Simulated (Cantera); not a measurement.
A closed system holds: 1 mol SiCl4, 2.4 mol N2O.

Equilibrium computed with Cantera from the NASA thermochemical tables; the gas is ideal and each condensed phase is pure. Candidate condensed phases: Si, SiO2, Si2N2O, Si3N4; 23 gas species. The tables' values for SiCl3 are old estimates. The tables hold silica as quartz up to 1696 K and as liquid above; real silica turns to tridymite and cristobalite and melts near 1996 K. Equilibrium is a limit: real reactors are often held back by kinetics, nucleation or transport.

Stable condensed phases, one row left out:

```
T in K \ P in Pa
              5     15     45    140    410   1200   3700  11000  33000 100000
   2098       A      A      B      B      B      B      B      B      B      B
   1898       B      B      B      B      B      B      B      B      B      B
   1798       B      B      B      B      B      B      B      B      B      B
   1698       B      B      B      B      B      B      B      B      B      B
   1598       B      B      B      B      B      B      B      B      B      B
   1498       B      B      B      B      B      B      B      B      B      B
   1398       B      B      B      B      B      B      B      B      B      B
   1298       B      B      B      B      B      B      B      B      B      B
   1198       B      B      B      B      B      B      B      B      B      B
```

A: gas only; B: SiO2.

Q: Give the row for 1998 K.

A: 5: gas only; 15: SiO2; 45: SiO2; 140: SiO2; 410: SiO2; 1200: SiO2; 3700: SiO2; 11000: SiO2; 33000: SiO2; 100000: SiO2.
